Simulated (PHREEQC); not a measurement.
Metal-bearing waste water

A solution holds 0.0098 mol/kgw Pb(NO3)2, 0.13 mol/kgw NiCl2, 0.0023 mol/kgw NaH2PO4 and 0.00015 mol/kgw Na2SO4, at 62 °C. Closed to the air; pH follows from the charge balance.

Equilibrium calculation in PHREEQC: ion-association model, wateq4f.dat.

Task: Give the saturation index SI = log(IAP/K) of Litharge (PbO), Pb(OH)2 (Pb(OH)2), Halite (NaCl), Cotunnite (PbCl2), before anything precipitates. Which could form?

Result: Litharge -5.36; Pb(OH)2 -0.99; Halite -5.23; Cotunnite -0.75. All of them are undersaturated. (pH 4.72.)

H3PO4, which wateq4f.dat lacks, is added to it with the constant of phreeqc.dat. Away from 25 °C the constants follow the database's enthalpies or fits; those with neither stay at their 25 °C values. The database has no phosphate complexes of Pb, Ni.
